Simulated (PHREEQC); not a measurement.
Part of a PHREEQC output (Pitzer model, pitzer.dat) (species under 1e-09 mol/kgw left out):

```
Initial solution 1.

-----------------------------Solution composition------------------------------

	Elements           Molality       Moles

	B                 3.400e-02   3.400e-02
	C(4)              3.074e-02   3.074e-02  Equilibrium with CO2(g)
	Cl                3.900e-05   3.900e-05
	K                 3.900e-05   3.900e-05
	Na                1.170e-01   1.170e-01
	S(6)              1.000e-01   1.000e-01

----------------------------Description of solution----------------------------

                                       pH  =   1.563      Charge balance
                                       pe  =   4.000
    Specific Conductance (µS/cm,  25°C)  = 22684
                        Density (g/cm³)  =   1.00999
                               Volume (L)  =   1.00579
                        Activity of water  =   0.995
                 Ionic strength (mol/kgw)  =   2.128e-01
                       Mass of water (kg)  =   1.000e+00
                 Total alkalinity (eq/kg)  =  -8.300e-02
                       Total CO2 (mol/kg)  =   3.074e-02
                       Temperature (°C)  =  25.00
                           Pressure (atm)  = 50.00
                  Electrical balance (eq)  =  -9.861e-12
 Percent error, 100*(Cat-|An|)/(Cat+|An|)  =  -0.00
                               Iterations  =  18
                         Gamma iterations  =   4
                      Osmotic coefficient  =   0.87367
                         Density of water  =   0.99925
                                  Total H  = 1.111974e+02
                                  Total O  = 5.606970e+01

----------------------------Distribution of species----------------------------

                                                    MacInnes  MacInnes
                                MacInnes       Log       Log       Log    mole V
   Species          Molality    Activity  Molality  Activity     Gamma  cm³/mol

   H+              3.937e-02   2.732e-02    -1.405    -1.563    -0.159      0.00
   H2O             5.551e+01   9.950e-01     1.744    -0.002     0.000     18.03
B             3.400e-02
   B(OH)3          3.400e-02   3.331e-02    -1.469    -1.477    -0.009     39.09
   B(OH)4-         1.203e-09   7.845e-10    -8.920    -9.105    -0.186     (0)
C(4)          3.074e-02
   CO2             3.074e-02   3.159e-02    -1.512    -1.501     0.012     34.41
   HCO3-           7.528e-07   5.529e-07    -6.123    -6.257    -0.134     25.55
Cl            3.900e-05
   Cl-             3.900e-05   2.780e-05    -4.409    -4.556    -0.147     18.50
K             3.900e-05
   K+              3.900e-05   2.690e-05    -4.409    -4.570    -0.161      9.51
Na            1.170e-01
   Na+             1.170e-01   8.374e-02    -0.932    -1.077    -0.145     -0.76
S(6)          1.000e-01
   SO4-2           5.637e-02   1.269e-02    -1.249    -1.897    -0.648     17.18
   HSO4-           4.363e-02   3.152e-02    -1.360    -1.501    -0.141     40.55

------------------------------Saturation indices-------------------------------

  Phase               SI** log IAP   log K(298 K,  50 atm)

  Arcanite         -9.18    -11.04   -1.85  K2SO4
  Borax           -17.39     -4.95   12.44  Na2(B4O5(OH)4):8H2O
  Boric_acid,s     -1.41     -1.48   -0.06  B(OH)3
  Burkeite        -24.60    -25.27   -0.66  Na6CO3(SO4)2
  CO2(g)           -0.00     -1.50   -1.50  CO2	 Pressure   1.0 atm, phi 0.994
  Glaserite       -14.83    -18.58   -3.75  NaK3(SO4)2
  H2O(g)           -1.49     -0.00    1.49  H2O
  Halite           -7.22     -5.63    1.59  NaCl
  K2B4O7:4H2O     -25.69    -11.92   13.77  K2B4O7:4H2O
  Kalicinite      -11.20    -21.14   -9.95  KHCO3
  KB5O8:4H2O      -14.93    -10.39    4.54  KB5O8:4H2O
  Mirabilite       -2.85     -4.07   -1.22  Na2SO4:10H2O
  Misenite        -48.24    -59.22  -10.98  K8H6(SO4)7
  NaB5O8:5H2O     -12.65     -6.90    5.76  NaB5O8:5H2O
  NaBO2:4H2O      -10.49     -1.00    9.49  NaBO2:4H2O
  Nahcolite        -6.94    -17.65  -10.71  NaHCO3
  Natron          -16.21    -17.19   -0.98  Na2CO3:10H2O
  Sylvite         -10.04     -9.13    0.91  KCl
  Thenardite       -3.78     -4.05   -0.27  Na2SO4
  Trona           -23.50    -34.82  -11.32  Na3H(CO3)2:2H2O

**For a gas, SI = log10(fugacity). Fugacity = pressure * phi / 1 atm.
  For ideal gases, phi = 1.
```

Q: What share of the S does its main species hold, and what mean charge does dissolved S carry?

A: SO4-2 holds 56 % of the S; over all its species the charge per S is -1.56.

No solid was allowed to form. Under pressure, the constants of complexes without a molar volume in the database are unreliable. Rows of some solids may be left out of the saturation table. The pe isn't typed and stays at its default of 4, so the indices of metals, sulfur and redox gases mean little. Solids without a molar volume get a wrong pressure term in the table.
